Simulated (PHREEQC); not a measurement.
Synthetic water in mg/L, 65 °C, pH 2.57, pe 12.9:

```
constituent   mg/L
-----------  -----
Na             192
K               91
Ca             497
Mg            2.21
Cl             120
S(6) as SO4   1820
Al           0.664
Zn            3.38
Ba            2.75
Cu(2)         26.9
```

Valence states are taken as typed.

Model: ion-association model, phreeqc.dat, run in PHREEQC.

No solid was allowed to form.

**Question.** Order these Zn species by the share of Zn that they hold, largest first: Zn(SO4)2-2, ZnSO4, ZnCl+, Zn+2.

**Answer.** Zn+2 (60 %), ZnSO4 (36 %), Zn(SO4)2-2 (2.4 %), ZnCl+ (1.1 %)

The pH is 2.57 and the ionic strength 0.0489 mol/kgw. Saturation is exceeded, for instance for Barite; the values hold only as long as no solid forms. Away from 25 °C the constants follow the database's enthalpies or fits; those with neither stay at their 25 °C values.
